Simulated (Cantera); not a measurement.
A perfectly stirred reactor is fed with CH₂O : O₂ : N₂ = 0.009 : 0.054 : 1 (molar parts), at 10.0 bar; it is held at 1523 K, and followed from long to short residence time.

Detailed kinetics in Cantera: GRI-Mech 3.0 (53 species, 325 reactions).

**Question.** What does this change do: O2 0.054 to 0.16 parts?

**Answer.** 
| quantity | before | after |
|---|---|---|
| x(CH₂O) at τ = 2.10 s | 1.35e-7 | 1.18e-7 |
| x(O₂) at τ = 2.10 s | 0.0423 | 0.129 |
| x(H₂O₂) at τ = 2.10 s | 2.98e-9 | 3.02e-9 |
| x(HO₂) at τ = 2.10 s | 1.18e-7 | 1.54e-7 |
| x(NO) at τ = 2.10 s | 1.82e-6 | 1.90e-6 |
| x(CH₂O) at τ = 26.0 ms | 3.81e-6 | 4.43e-6 |
| x(O₂) at τ = 26.0 ms | 0.0424 | 0.129 |
| x(H₂O₂) at τ = 26.0 ms | 2.37e-8 | 1.93e-8 |
| x(HO₂) at τ = 26.0 ms | 2.45e-6 | 2.98e-6 |
| x(NO) at τ = 26.0 ms | 1.47e-6 | 7.63e-7 |

**Question.** What does this change do: O2 0.054 to 0.34 parts?

**Answer.** 
```tsv
quantity	before	after
x(CH₂O) at τ = 2.10 s	1.35e-7	9.57e-8
x(O₂) at τ = 2.10 s	0.0423	0.245
x(H₂O₂) at τ = 2.10 s	2.98e-9	3.08e-9
x(HO₂) at τ = 2.10 s	1.18e-7	1.85e-7
x(NO) at τ = 2.10 s	1.82e-6	2.15e-6
x(CH₂O) at τ = 26.0 ms	3.81e-6	4.27e-6
x(O₂) at τ = 26.0 ms	0.0424	0.245
x(H₂O₂) at τ = 26.0 ms	2.37e-8	1.67e-8
x(HO₂) at τ = 26.0 ms	2.45e-6	3.07e-6
x(NO) at τ = 26.0 ms	1.47e-6	5.45e-7
```
